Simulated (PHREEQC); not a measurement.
A made-up water analysis in mg/L, 20 °C, pH 5.94, pe 1.2:

| constituent | mg/L |
|---|---|
| Na | 3.89 |
| K | 0.129 |
| Ca | 8.63 |
| Mg | 0.793 |
| Cl | 12.2 |
| S(6) as SO4 | 1.13 |
| Alkalinity as HCO3 | 19.1 |
| F | 0.00258 |
| Fe(2) | 0.176 |
| Ba | 2.52 |

Valence states are taken as typed.

All values are PHREEQC results (ion-association model, wateq4f.dat), not measurements.

Precipitation was switched off in this run.

Predict the charge-balance error.

charge-balance error 2.2 %.

In which forms is C present?

CO2 73 %, HCO3- 27 % of the C.

The solution is supersaturated, for example in Barite, so a real one may precipitate; this is no full list. Fluoro complexes past AlF4- and FeF3 are missing from the database.
